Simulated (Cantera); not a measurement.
A perfectly stirred reactor is fed with 10.1 % C₂H₄, 18.9 % O₂, 71.0 % N₂, equivalence ratio 1.6, at 1.00 bar; it is adiabatic with a 673 K inlet, and is followed from long to short residence time, starting on the burning branch (τ in s: 0.057, 0.026, 0.011, 0.0052, 0.0023, 0.001, 0.00047, 0.00021, 9.5e-05, 4.3e-05, 1.9e-05, 8.7e-06).

Cantera simulation using GRI-Mech 3.0 (53 species, 325 reactions); the numbers are that mechanism's predictions, not measurements. GRI-Mech 3.0 was tuned for natural gas; its chemistry of ethylene as a main component is partial and can be far from experiment.

Task: Predict: blow-out, bracketed by the residence times tried; x(C₂H₄) at τ = 57.0 ms; x(O₂) at τ = 57.0 ms; x(HCO) at τ = 57.0 ms; x(CH₄) at τ = 57.0 ms; x(H₂O₂) at τ = 57.0 ms; x(C₂H₄) at τ = 0.470 ms; x(O₂) at τ = 0.470 ms; x(HCO) at τ = 0.470 ms; x(CH₄) at τ = 0.470 ms; x(H₂O₂) at τ = 0.470 ms.

Result: 
| Item | Value |
|---|---|
| blow-out, bracketed by the residence times tried | burning at 43.0 µs, out at 19.0 µs |
| x(C₂H₄) at τ = 57.0 ms | 1.66e-6 |
| x(O₂) at τ = 57.0 ms | 9.71e-5 |
| x(HCO) at τ = 57.0 ms | 1.69e-7 |
| x(CH₄) at τ = 57.0 ms | 3.35e-6 |
| x(H₂O₂) at τ = 57.0 ms | 6.54e-9 |
| x(C₂H₄) at τ = 0.470 ms | 0.000101 |
| x(O₂) at τ = 0.470 ms | 0.00186 |
| x(HCO) at τ = 0.470 ms | 4.59e-6 |
| x(CH₄) at τ = 0.470 ms | 3.15e-5 |
| x(H₂O₂) at τ = 0.470 ms | 3.43e-8 |
